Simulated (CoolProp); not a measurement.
A single-stage vapour-compression cycle with the fluid: evaporating at 326.15 K (dew point), condensing at 379.15 K (bubble point), superheat 0 K, subcooling 2 K, compressor efficiency 0.8, no pressure losses. The same conditions are run with several fluids, on thermodynamics alone (safety and materials aside).

The numbers come from the reference Helmholtz-energy equation of state of each fluid (n-perfluoropentane: Gao 2022; R236FA: Pan 2012; n-heptane: Span 2003; diethyl ether: Thol 2014; R245fa: Akasaka 2015; isobutane: Bücker 2006) in CoolProp.

### Question
Rank n-perfluoropentane, R236FA, n-heptane, diethyl ether, R245fa, isobutane by cooling COP, highest first.

### Answer
n-heptane (3.80), diethyl ether (3.66), R245fa (3.37), isobutane (2.94), R236FA (2.63), n-perfluoropentane (2.02)

```csv
fluid,pressure ratio,discharge temperature (K),refrigerating effect (kJ/kg),volumetric capacity (kJ/m³)
n-perfluoropentane,3.93,379.1,23.5,623
R236FA,3.46,379.2,54.5,2320
n-heptane,5.91,379.2,222,178
diethyl ether,3.99,379.2,211,1160
R245fa,3.83,379.1,98.2,2040
isobutane,3.01,379.1,146,2770
```

The compression ends wet for: n-perfluoropentane; R236FA; n-heptane; diethyl ether; R245fa; isobutane.
